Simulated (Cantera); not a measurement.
Predominance diagram of Ca at 1675 K against the partial pressures of O₂ and Cl₂ (log10, bar). Cantera with NASA thermochemical tables; ideal gases at 1 bar, condensed phases pure. Candidates: Ca(l), CaCl₂(l), CaO(s). Only these pure phases compete in this equilibrium. Not in the tables: oxide halides.

Question: Which phase is stable at these pairs, and which metal-bearing vapour leads over it? (-22.2, -4.5); (-24, -5.2); (-4.4, -3.8); (1, -9); (-24, -3); (-22.2, -3); (-22.2, -2.2)

Answer: 
```csv
log p(O₂),log p(Cl₂),phase,chief vapour,log p (bar)
-22.2,-4.5,CaCl₂(l),CaCl₂,-1.9
-24,-5.2,CaCl₂(l),CaCl₂,-1.9
-4.4,-3.8,CaCl₂(l),CaCl₂,-1.9
1,-9,CaO(s),CaCl₂,-8.1
-24,-3,CaCl₂(l),CaCl₂,-1.9
-22.2,-3,CaCl₂(l),CaCl₂,-1.9
-22.2,-2.2,CaCl₂(l),CaCl₂,-1.9
```
